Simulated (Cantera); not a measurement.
Source: NASA polynomial tables (part measured, part estimated), evaluated in Cantera. Values are per mole of reaction as written; species without (g) are pure solids or liquids, kept so even where they would boil at 1 bar.

Ni3S4 + 3 Ni → 2 Ni3S2

```csv
T (K),ΔH° (kJ),ΔS° (J/K),ΔG° (kJ),log10 K
300,-131.5,-8.4,-129.0,22.46
350,-132.0,-9.7,-128.6,19.19
375,-132.2,-10.3,-128.3,17.87
400,-132.5,-11.0,-128.1,16.72
425,-132.8,-11.7,-127.8,15.70
450,-133.1,-12.5,-127.5,14.80
475,-133.5,-13.3,-127.1,13.98
500,-133.9,-14.1,-126.8,13.25
525,[?],[?],[?],[?]
550,-134.9,-16.1,-126.0,11.97
575,[?],[?],[?],[?]
600,-136.4,-18.7,-125.2,10.90
```

### Question
Complete the blanks.

### Answer

- 525, ΔH° (kJ): -134.3
- 525, ΔS° (J/K): -15.1
- 525, ΔG° (kJ): -126.4
- 525, log10 K: 12.58
- 575, ΔH° (kJ): -135.6
- 575, ΔS° (J/K): -17.3
- 575, ΔG° (kJ): -125.6
- 575, log10 K: 11.41
